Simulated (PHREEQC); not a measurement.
PHREEQC input (ion-association model, wateq4f.dat):

```
SOLUTION 1
  temp 20
  units mol/kgw
  pH 7 charge
  F 0.078
  C(4) 0.23
  Na 0.46
END
```

Output (species under 1e-12 mol/kgw left out):

```
Initial solution 1.

-----------------------------Solution composition------------------------------

	Elements           Molality       Moles

	C(4)              2.300e-01   2.300e-01
	F                 7.800e-02   7.800e-02
	Na                4.600e-01   4.600e-01

----------------------------Description of solution----------------------------

                                       pH  =   9.883      Charge balance
                                       pe  =   4.000
                        Activity of water  =   0.989
                 Ionic strength (mol/kgw)  =   4.279e-01
                       Mass of water (kg)  =   1.000e+00
                 Total alkalinity (eq/kg)  =   3.820e-01
                       Total CO2 (mol/kg)  =   2.300e-01
                       Temperature (°C)  =  20.00
                  Electrical balance (eq)  =  -4.426e-15
 Percent error, 100*(Cat-|An|)/(Cat+|An|)  =  -0.00
                               Iterations  =   8
                                  Total H  = 1.110906e+02
                                  Total O  = 5.619628e+01

----------------------------Distribution of species----------------------------

                                               Log       Log       Log    mole V
   Species          Molality    Activity  Molality  Activity     Gamma  cm³/mol

   OH-             7.929e-05   5.131e-05    -4.101    -4.290    -0.189     (0)
   H+              1.697e-10   1.308e-10    -9.770    -9.883    -0.113      0.00
   H2O             5.551e+01   9.886e-01     1.744    -0.005     0.000     18.05
C(4)          2.300e-01
   NaCO3-          8.560e-02   6.014e-02    -1.068    -1.221    -0.153     (0)
   HCO3-           7.144e-02   5.019e-02    -1.146    -1.299    -0.153     (0)
   CO3-2           6.633e-02   1.616e-02    -1.178    -1.792    -0.613     (0)
   NaHCO3          6.607e-03   7.291e-03    -2.180    -2.137     0.043     (0)
   CO2             1.450e-05   1.600e-05    -4.839    -4.796     0.043     (0)
F             7.800e-02
   F-              7.175e-02   4.643e-02    -1.144    -1.333    -0.189     (0)
   NaF             6.254e-03   6.901e-03    -2.204    -2.161     0.043     (0)
   HF              7.551e-09   8.333e-09    -8.122    -8.079     0.043     (0)
   HF2-            2.200e-09   1.423e-09    -8.658    -8.847    -0.189     (0)
Na            4.600e-01
   Na+             3.615e-01   2.583e-01    -0.442    -0.588    -0.146     (0)
   NaCO3-          8.560e-02   6.014e-02    -1.068    -1.221    -0.153     (0)
   NaHCO3          6.607e-03   7.291e-03    -2.180    -2.137     0.043     (0)
   NaF             6.254e-03   6.901e-03    -2.204    -2.161     0.043     (0)

------------------------------Saturation indices-------------------------------

  Phase               SI** log IAP   log K(293 K,   1 atm)

  CO2(g)           -3.39     -4.80   -1.41  CO2
  H2(g)           -27.77    -30.89   -3.13  H2
  H2O(g)           -1.65     -0.00    1.64  H2O
  Nahcolite        -1.29     -1.89   -0.59  NaHCO3
  Natron           -1.51     -3.02   -1.51  Na2CO3:10H2O
  O2(g)           -29.39    -32.24   -2.85  O2
  Thermonatrite    -3.13     -2.97    0.16  Na2CO3:H2O
  Trona            -4.29     -4.86   -0.57  NaHCO3:Na2CO3:2H2O

**For a gas, SI = log10(fugacity). Fugacity = pressure * phi / 1 atm.
  For ideal gases, phi = 1.
```

No solid was allowed to form. Rows of some solids may be left out of the saturation table. The pe isn't typed and stays at its default of 4, so the indices of metals, sulfur and redox gases mean little.
